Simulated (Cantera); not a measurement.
Source: NASA polynomial tables (part measured, part estimated), evaluated in Cantera. Values are per mole of reaction as written; species without (g) are pure solids or liquids, kept so even where they would boil at 1 bar.

Question: Between 300 and 2675 K, where is each reaction favourable under standard conditions?
- Zr + 2 N2O(g) ⇌ 2 N2(g) + ZrO2(g)

Answer: 
- Zr + 2 N2O(g) ⇌ 2 N2(g) + ZrO2(g): ΔG° is -503 kJ at 300 K and -872 kJ at 2675 K; it stays negative (K > 1). ΔH° is -527 kJ and ΔS° 129 J/K at 2675 K.
